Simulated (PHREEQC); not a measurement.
# Buffer: speciation

Make-up at 20 °C: 0.033 mol/kgw KHCO3, 0.0011 mol/kgw KOH and 0.0031 mol/kgw LiCl. Closed to the air; pH follows from the charge balance.

All values are PHREEQC results (ion-association model, wateq4f.dat), not measurements.

Each row changes one thing in this solution. This is a speciation only: nothing precipitates in the calculation.

```
case                                         pH  ionic strength (mol/kgw)
-----------------------------------------  ----  ------------------------
as made                                    8.74                    0.0384
temperature from 20 to 10 °C               8.85                    0.0384
LiCl left out                              8.74                    0.0353
KHCO3 left out                              ___                       ___
KOH from 0.0011 to 0.00121 mol/kgw         8.77                    0.0386
LiCl replaced by KCl at the same molality  8.74                    0.0384
KHCO3 from 0.033 to 0.0363 mol/kgw         8.70                    0.0417
KOH replaced by KI at the same molality     ___                       ___
```

**Question.** Fill in the missing entries.

**Answer.** 
- KHCO3 left out, pH: 11.18
- KHCO3 left out, ionic strength (mol/kgw): 0.00420
- KOH replaced by KI at the same molality, pH: 8.23
- KOH replaced by KI at the same molality, ionic strength (mol/kgw): 0.0376

Species that the database lacks are ignored. Away from 25 °C the constants follow the database's enthalpies or fits; those with neither stay at their 25 °C values.
